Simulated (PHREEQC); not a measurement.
Consider water at 20 °C with 0.55 mol/kgw NaCl and 0.0014 mol/kgw Na2B4O7. It is in equilibrium with CO2 at log p = -3.5 (atm). Otherwise closed; pH follows from the charge balance.

The numbers come from PHREEQC with the Pitzer model, pitzer.dat.

Give the saturation index SI = log(IAP/K) of Nahcolite (NaHCO3), NaBO2:4H2O (NaBO2:4H2O), Boric_acid,s (B(OH)3), Natron (Na2CO3:10H2O), before anything precipitates. Which could form?

Nahcolite -3.02; NaBO2:4H2O -4.03; Boric_acid,s -2.32; Natron -5.11. All of them are undersaturated. (pH 8.31.)
